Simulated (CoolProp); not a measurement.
Vapour-liquid equilibrium of R134a (1) + CF3OCH3 (HFE-143m) (2) at 345.9 K; x and y are mole fractions of (1).

Computed with CoolProp (multi-fluid Helmholtz-energy mixture model, Tillner-Roth 1994 and Akasaka 2012; pair parameters Bell 2016).

### Question
Give the bubble pressure and the first vapour's composition at x = 0.25, 0.35, 0.75. Is there an azeotrope?

### Answer
x = 0.25: 20.07 bar, y = 0.271; x = 0.35: 20.45 bar, y = 0.374; x = 0.75: 21.79 bar, y = 0.765. No azeotrope shows between x = 0.05 and 0.95.

The pair parameters rest on a limited set of measurements; away from them the model extrapolates.
